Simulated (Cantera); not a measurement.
Cantera with NASA thermochemical tables; ideal gases at 1 bar, condensed phases pure. Values are per mole of reaction as written; species without (g) are pure solids or liquids, kept so even where they would boil at 1 bar.

3 CrN + NO2(g) → 3 Cr + 2 N2O(g)

| T (K) | ΔH° (kJ) | ΔS° (J/K) | ΔG° (kJ) | log10 K |
|---|---|---|---|---|
| 300 | 480.8 | 158.8 | 433.2 | -75.42 |
| 423 | 476.8 | 147.4 | 414.4 | -51.18 |
| 573 | 473.7 | 141.1 | 392.8 | -35.81 |
| 723 | ? | ? | ? | ? |
| 873 | 469.5 | 135.1 | 351.5 | -21.03 |
| 1023 | 468.3 | 133.9 | 331.4 | -16.92 |
| 1173 | 468.0 | 133.6 | 311.3 | -13.86 |
| 1323 | ? | ? | ? | ? |
| 1473 | 470.3 | 135.3 | 271.1 | -9.61 |
| 1623 | 473.1 | 137.1 | 250.7 | -8.07 |
| 1773 | 477.1 | 139.4 | 229.9 | -6.77 |

Q: Fill in the missing entries.

A: 
- 723, ΔH° (kJ): 471.4
- 723, ΔS° (J/K): 137.5
- 723, ΔG° (kJ): 372.0
- 723, log10 K: -26.87
- 1323, ΔH° (kJ): 468.6
- 1323, ΔS° (J/K): 134.1
- 1323, ΔG° (kJ): 291.3
- 1323, log10 K: -11.50
